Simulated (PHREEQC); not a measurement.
Model water analysis in mg/L, 20 °C, pH 2.64, pe 9.9: Na 428; K 20.3; Ca 423; Mg 17.4; Cl 370; S(6) as SO4 1650; Cu(2) 0.405; Ba 2.75; Si as SiO2 2.2; Zn 11.

Na is adjusted to close the charge balance.
Valence states are taken as typed.

Model: ion-association model, phreeqc.dat, run in PHREEQC.

No solid was allowed to form.

Q: Estimate the ionic strength, specific conductance.

A: ionic strength 0.0562 mol/kgw; specific conductance 3990 µS/cm.

Q: In which forms is Ba present?

A: BaSO4 54 %, Ba+2 46 % of the Ba.

Saturation is exceeded, for instance for Barite; the values hold only as long as no solid forms.
